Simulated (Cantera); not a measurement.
Charge: 1 mol C2H6, 0.57 mol O2, 15 mol N2, equilibrated at 0.320 bar.

Method: chemical equilibrium by Gibbs-energy minimisation in Cantera with the NASA 1993 tables (ideal gas, pure condensed phases). Candidate condensed phases: C, C6H6, C7H8, C8H18, H2O; 169 gas species. Ions and electrons are included (thermal ionisation). Equilibrium is a limit: real reactors are often held back by kinetics, nucleation or transport.

Question: Which condensed phases are stable at each of these points (T (°C)): 2227, 2477, 2727, 2977, 3227, 3477, 3727, 3977, 4227, 4477, 4727?

Answer: 
| T (°C) | condensed phases | C condensed (%) |
|---|---|---|
| 2227 | C(graphite) | 15.5 |
| 2477 | gas only | 0.0 |
| 2727 | gas only | 0.0 |
| 2977 | gas only | 0.0 |
| 3227 | gas only | 0.0 |
| 3477 | gas only | 0.0 |
| 3727 | gas only | 0.0 |
| 3977 | gas only | 0.0 |
| 4227 | gas only | 0.0 |
| 4477 | gas only | 0.0 |
| 4727 | gas only | 0.0 |

At 2227 °C the condensed part is C(graphite). From 2477 °C to 4727 °C nothing is condensed.
